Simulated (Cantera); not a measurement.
Input (Python, Cantera) and output of one run.

```python
import numpy as np
import cantera as ct

gas_names = """
    H HNO HNO2 HNO3 HO2 H2 H2O H2O2 N NH NH2 NH3 NH2OH NO NO2 NO3 N2 N2H2 N2H4 N2O O OH O2 O3 Si SiH
    SiH2 SiH3 SiH4 SiN SiO SiO2 Si2 Si2N Si3
""".split()
cond_names = """
    H2O(s) H2O(L) Si(cr) Si(L) SiO2(Lqz) SiO2(hqz) SiO2(L) Si2N2O(s) Si3N4(a)
""".split()


# ... load() reads the species with a 1 bar reference pressure and builds the phases ...
atoms = {
    'SiH4': {'Si': 1, 'H': 4},
    'N2O': {'N': 2, 'O': 1},
    'N2': {'N': 2},
}
top_T = {'Si2N2O(s)': 2100, 'Si3N4(a)': 2400}  # K; cautious upper limits of use, not melting points


# ... equilibrate(T, P, feed) seeds the gas with the atoms and calls Mixture.equilibrate('TP', solver="vcs", rtol=1e-11, max_steps=5000) ...
results = []
feed = {'SiH4': 1, 'N2O': 0.8, 'N2': 120}  # mol
for P in [5, 17, 59, 210, 710, 2400, 8400, 29000, 100000]:
    for T in [625, 725, 825, 925, 1025, 1125, 1225, 1325, 1425, 1525, 1625, 1725, 1825, 1925]:
        mix = equilibrate(T, P, feed)
        results.append((T, P, feed, dict(zip(mix.species_names, mix.species_moles))))

for T, P, feed, n in results:
    print(f"{T:7g} {P:10.4g}  " + (" + ".join(c for c in cond_names if n.get(c, 0) > 1e-12) or "gas only"))
```

It prints:

```
    625          5  SiO2(Lqz) + Si2N2O(s)
    725          5  SiO2(Lqz) + Si2N2O(s)
    825          5  SiO2(Lqz) + Si2N2O(s)
    925          5  SiO2(hqz) + Si2N2O(s)
   1025          5  SiO2(hqz) + Si2N2O(s)
   1125          5  SiO2(hqz) + Si2N2O(s)
   1225          5  SiO2(hqz) + Si2N2O(s)
   1325          5  Si2N2O(s)
   1425          5  Si2N2O(s)
   1525          5  Si(cr)
   1625          5  gas only
   1725          5  gas only
   1825          5  gas only
   1925          5  gas only
    625         17  SiO2(Lqz) + Si2N2O(s)
    725         17  SiO2(Lqz) + Si2N2O(s)
    825         17  SiO2(Lqz) + Si2N2O(s)
    925         17  SiO2(hqz) + Si2N2O(s)
   1025         17  SiO2(hqz) + Si2N2O(s)
   1125         17  SiO2(hqz) + Si2N2O(s)
   1225         17  SiO2(hqz) + Si2N2O(s)
   1325         17  SiO2(hqz) + Si2N2O(s)
   1425         17  Si2N2O(s)
   1525         17  Si3N4(a)
   1625         17  Si(cr)
   1725         17  gas only
   1825         17  gas only
   1925         17  gas only
    625         59  SiO2(Lqz) + Si2N2O(s)
    725         59  SiO2(Lqz) + Si2N2O(s)
    825         59  SiO2(Lqz) + Si2N2O(s)
    925         59  SiO2(hqz) + Si2N2O(s)
   1025         59  SiO2(hqz) + Si2N2O(s)
   1125         59  SiO2(hqz) + Si2N2O(s)
   1225         59  SiO2(hqz) + Si2N2O(s)
   1325         59  SiO2(hqz) + Si2N2O(s)
   1425         59  Si2N2O(s)
   1525         59  Si2N2O(s)
   1625         59  Si3N4(a)
   1725         59  gas only
   1825         59  gas only
   1925         59  gas only
    625        210  SiO2(Lqz) + Si2N2O(s)
    725        210  SiO2(Lqz) + Si2N2O(s)
    825        210  SiO2(Lqz) + Si2N2O(s)
    925        210  SiO2(hqz) + Si2N2O(s)
   1025        210  SiO2(hqz) + Si2N2O(s)
   1125        210  SiO2(hqz) + Si2N2O(s)
   1225        210  SiO2(hqz) + Si2N2O(s)
   1325        210  SiO2(hqz) + Si2N2O(s)
   1425        210  SiO2(hqz) + Si2N2O(s)
   1525        210  Si2N2O(s)
   1625        210  Si2N2O(s)
   1725        210  Si(L)
   1825        210  gas only
   1925        210  gas only
    625        710  SiO2(Lqz) + Si2N2O(s)
    725        710  SiO2(Lqz) + Si2N2O(s)
    825        710  SiO2(Lqz) + Si2N2O(s)
    925        710  SiO2(hqz) + Si2N2O(s)
   1025        710  SiO2(hqz) + Si2N2O(s)
   1125        710  SiO2(hqz) + Si2N2O(s)
   1225        710  SiO2(hqz) + Si2N2O(s)
   1325        710  SiO2(hqz) + Si2N2O(s)
   1425        710  SiO2(hqz) + Si2N2O(s)
   1525        710  SiO2(hqz) + Si2N2O(s)
   1625        710  Si2N2O(s)
   1725        710  Si3N4(a)
   1825        710  Si(L)
   1925        710  gas only
    625       2400  SiO2(Lqz) + Si2N2O(s)
    725       2400  SiO2(Lqz) + Si2N2O(s)
    825       2400  SiO2(Lqz) + Si2N2O(s)
    925       2400  SiO2(hqz) + Si2N2O(s)
   1025       2400  SiO2(hqz) + Si2N2O(s)
   1125       2400  SiO2(hqz) + Si2N2O(s)
   1225       2400  SiO2(hqz) + Si2N2O(s)
   1325       2400  SiO2(hqz) + Si2N2O(s)
   1425       2400  SiO2(hqz) + Si2N2O(s)
   1525       2400  SiO2(hqz) + Si2N2O(s)
   1625       2400  Si2N2O(s)
   1725       2400  Si2N2O(s)
   1825       2400  Si3N4(a)
   1925       2400  Si(L)
    625       8400  SiO2(Lqz) + Si2N2O(s)
    725       8400  SiO2(Lqz) + Si2N2O(s)
    825       8400  SiO2(Lqz) + Si2N2O(s)
    925       8400  SiO2(hqz) + Si2N2O(s)
   1025       8400  SiO2(hqz) + Si2N2O(s)
   1125       8400  SiO2(hqz) + Si2N2O(s)
   1225       8400  SiO2(hqz) + Si2N2O(s)
   1325       8400  SiO2(hqz) + Si2N2O(s)
   1425       8400  SiO2(hqz) + Si2N2O(s)
   1525       8400  SiO2(hqz) + Si2N2O(s)
   1625       8400  SiO2(hqz) + Si2N2O(s)
   1725       8400  Si2N2O(s)
   1825       8400  Si2N2O(s)
   1925       8400  Si3N4(a)
    625    2.9e+04  SiO2(Lqz) + Si2N2O(s)
    725    2.9e+04  SiO2(Lqz) + Si2N2O(s)
    825    2.9e+04  SiO2(Lqz) + Si2N2O(s)
    925    2.9e+04  SiO2(hqz) + Si2N2O(s)
   1025    2.9e+04  SiO2(hqz) + Si2N2O(s)
   1125    2.9e+04  SiO2(hqz) + Si2N2O(s)
   1225    2.9e+04  SiO2(hqz) + Si2N2O(s)
   1325    2.9e+04  SiO2(hqz) + Si2N2O(s)
   1425    2.9e+04  SiO2(hqz) + Si2N2O(s)
   1525    2.9e+04  SiO2(hqz) + Si2N2O(s)
   1625    2.9e+04  SiO2(hqz) + Si2N2O(s)
   1725    2.9e+04  SiO2(L) + Si2N2O(s)
   1825    2.9e+04  Si2N2O(s)
   1925    2.9e+04  Si2N2O(s)
    625      1e+05  SiO2(Lqz) + Si2N2O(s)
    725      1e+05  SiO2(Lqz) + Si2N2O(s)
    825      1e+05  SiO2(Lqz) + Si2N2O(s)
    925      1e+05  SiO2(hqz) + Si2N2O(s)
   1025      1e+05  SiO2(hqz) + Si2N2O(s)
   1125      1e+05  SiO2(hqz) + Si2N2O(s)
   1225      1e+05  SiO2(hqz) + Si2N2O(s)
   1325      1e+05  SiO2(hqz) + Si2N2O(s)
   1425      1e+05  SiO2(hqz) + Si2N2O(s)
   1525      1e+05  SiO2(hqz) + Si2N2O(s)
   1625      1e+05  SiO2(hqz) + Si2N2O(s)
   1725      1e+05  SiO2(L) + Si2N2O(s)
   1825      1e+05  SiO2(L) + Si2N2O(s)
   1925      1e+05  Si2N2O(s)
```

Cantera equilibrium calculation (NASA polynomials, part measured and part estimated; ideal gas, pure solids and liquids). Mutual solubility and eutectic melting of coexisting phases are not modelled. The tables hold silica as quartz up to 1696 K and as liquid above; real silica turns to tridymite and cristobalite and melts near 1996 K.
